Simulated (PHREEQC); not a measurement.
Predominance of Mn at 25 °C: total Mn 4e-05 mol/kgw, C(4) 0.036, F 0.00029, in an inert sodium salt; pH is set by adding NaOH or an inert acid, and the ionic strength runs from 0.21 to 0.39 mol/kgw over the map. No CO2 enters from the air. The second axis is pe, inside the stability field of water, with full redox equilibrium; C(-4) is shut off. Solids allowed: Rhodochrosite, Pyrochroite, Pyrolusite, Manganite, Hausmannite, Bixbyite. Others were left out.  Each point names the form that holds most of the Mn.

All values are PHREEQC results (ion-association model, wateq4f.dat), not measurements.

Q: Which form predominates at each of these points? (1) pH 13, pe -2.5 (Eh -0.15 V); (2) pH 13, pe 6.5 (Eh 0.38 V); (3) pH 3, pe 2 (Eh 0.12 V); (4) pH 9, pe 2 (Eh 0.12 V); (5) pH 13, pe -11.5 (Eh -0.68 V); (6) pH 8, pe 11 (Eh 0.65 V).

A: (1) Hausmannite (solid); (2) Pyrolusite (solid); (3) Mn+2; (4) Rhodochrosite (solid); (5) Pyrochroite (solid); (6) Pyrolusite (solid).

Phases and species missing from the database can't appear, and slow reactions may keep a real system off this map.
